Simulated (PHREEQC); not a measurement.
0.037 mol of Quartz (SiO2) reacts with 1 kg of water at 25 °C by the database's rate law, with 11 m² per mol, salt factor 1. O2 is buffered at 0.21 atm. CO2 is held at log p = -1.5 (atm). No other solid was allowed to form.

Equilibrium calculation in PHREEQC: ion-association model, phreeqc.dat.

| time (s) | pH | dissolved Si (mol/kgw) | SI of Quartz |
|---|---|---|---|
| 4380000 | 4.66 | 3.62e-8 | -3.46 |
| 8750000 | 4.66 | 7.23e-8 | -3.16 |
| 1.31e7 | 4.66 | 1.08e-7 | -2.98 |
| 1.75e7 | 4.66 | 1.45e-7 | -2.86 |
| 2.19e7 | 4.66 | 1.81e-7 | -2.76 |
| 2.62e7 | 4.66 | 2.17e-7 | -2.68 |
| 3.06e7 | 4.66 | 2.53e-7 | -2.62 |
| 3.50e7 | 4.66 | 2.89e-7 | -2.56 |
| 3.94e7 | 4.66 | 3.25e-7 | -2.51 |
| 4.38e7 | 4.66 | 3.61e-7 | -2.46 |
| 4.81e7 | 4.66 | 3.97e-7 | -2.42 |
| 5.25e7 | 4.66 | 4.33e-7 | -2.38 |
| 5.69e7 | 4.66 | 4.69e-7 | -2.35 |
| 6.12e7 | 4.66 | 5.05e-7 | -2.32 |
| 6.56e7 | 4.66 | 5.41e-7 | -2.29 |
| 7.00e7 | 4.66 | 5.77e-7 | -2.26 |
